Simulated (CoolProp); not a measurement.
The fluid at 293.15 K and 0.548 MPa (gas) is heated at constant pressure to 456.5 K. The same conditions are run with several fluids, on thermodynamics alone (safety and materials aside).

The numbers come from the reference Helmholtz-energy equation of state of each fluid (propylene: Lemmon 2013; R143a: Lemmon and Jacobsen 2000; hydrogen chloride: Thol 2018; R1123: Akasaka 2020) in CoolProp.

Q: Rank propylene, R143a, hydrogen chloride, R1123 by heat (kJ/kg), highest first.

A: propylene (307), R143a (183), R1123 (161), hydrogen chloride (135)

```csv
fluid,final density (kg/m³)
propylene,6.20
R143a,12.4
hydrogen chloride,5.31
R1123,12.0
```
